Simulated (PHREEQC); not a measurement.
Part of a PHREEQC output (ion-association model, wateq4f.dat) (species under 1e-09 mol/kgw left out):

```
Initial solution 1.

-----------------------------Solution composition------------------------------

	Elements           Molality       Moles

	C(4)              5.000e-03   5.000e-03
	I                 2.700e-03   2.700e-03
	K                 1.700e-04   1.700e-04
	N(-3)             1.027e-02   1.027e-02
	S(6)              1.700e-04   1.700e-04

----------------------------Description of solution----------------------------

                                       pH  =   8.735      Charge balance
                                       pe  =   4.000
                        Activity of water  =   1.000
                 Ionic strength (mol/kgw)  =   8.500e-03
                       Mass of water (kg)  =   1.000e+00
                 Total alkalinity (eq/kg)  =   7.400e-03
                       Total CO2 (mol/kg)  =   5.000e-03
                       Temperature (°C)  =  25.00
                  Electrical balance (eq)  =  -2.646e-13
 Percent error, 100*(Cat-|An|)/(Cat+|An|)  =  -0.00
                               Iterations  =   5
                                  Total H  = 1.110561e+02
                                  Total O  = 5.552188e+01

----------------------------Distribution of species----------------------------

                                               Log       Log       Log    mole V
   Species          Molality    Activity  Molality  Activity     Gamma  cm³/mol

   OH-             5.990e-06   5.432e-06    -5.223    -5.265    -0.043     (0)
   H+              2.006e-09   1.843e-09    -8.698    -8.735    -0.037      0.00
   H2O             5.551e+01   9.997e-01     1.744    -0.000     0.000     18.07
C(4)          5.000e-03
   HCO3-           4.820e-03   4.391e-03    -2.317    -2.357    -0.040     (0)
   CO3-2           1.622e-04   1.118e-04    -3.790    -3.952    -0.162     (0)
   CO2             1.816e-05   1.820e-05    -4.741    -4.740     0.001     (0)
I             2.700e-03
   I-              2.700e-03   2.453e-03    -2.569    -2.610    -0.042     (0)
K             1.700e-04
   K+              1.699e-04   1.541e-04    -3.770    -3.812    -0.042     (0)
   KSO4-           1.293e-07   1.178e-07    -6.888    -6.929    -0.040     (0)
N(-3)         1.027e-02
   NH4+            8.009e-03   7.275e-03    -2.096    -2.138    -0.042     (0)
   NH3             2.250e-03   2.250e-03    -2.648    -2.648     0.000     (0)
   NH4SO4-         1.121e-05   1.020e-05    -4.951    -4.991    -0.041     (0)
S(6)          1.700e-04
   SO4-2           1.587e-04   1.088e-04    -3.800    -3.963    -0.164     (0)
   NH4SO4-         1.121e-05   1.020e-05    -4.951    -4.991    -0.041     (0)
   KSO4-           1.293e-07   1.178e-07    -6.888    -6.929    -0.040     (0)

------------------------------Saturation indices-------------------------------

  Phase               SI** log IAP   log K(298 K,   1 atm)

  CO2(g)           -3.27     -4.74   -1.47  CO2
  H2(g)           -25.47    -28.62   -3.15  H2
  H2O(g)           -1.51     -0.00    1.51  H2O
  NH3(g)           -4.42     -2.65    1.77  NH3
  O2(g)           -32.25    -35.14   -2.89  O2

**For a gas, SI = log10(fugacity). Fugacity = pressure * phi / 1 atm.
  For ideal gases, phi = 1.
```

Q: What share of the N does its main species hold, and what mean charge does dissolved N carry?

A: NH4+ holds 78 % of the N; over all its species the charge per N is 0.78.

This is a speciation only: nothing precipitates in the calculation. Rows of some solids may be left out of the saturation table. The pe isn't typed and stays at its default of 4, so the indices of metals, sulfur and redox gases mean little.
